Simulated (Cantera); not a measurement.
Standard-state values (1 bar) from the NASA 1993 polynomials, evaluated with Cantera. Values are per mole of reaction as written; species without (g) are pure solids or liquids, kept so even where they would boil at 1 bar.

Question: Between 1200 and 1800 K, where is each reaction favourable under standard conditions?
- N₂O(g) + 2 Li ⇌ Li₂O + N₂(g)

Answer: 
- N₂O(g) + 2 Li ⇌ Li₂O + N₂(g): ΔG° is -609 kJ at 1200 K and -572 kJ at 1800 K; it stays negative (K > 1). ΔH° is -678 kJ and ΔS° -59 J/K at 1800 K.
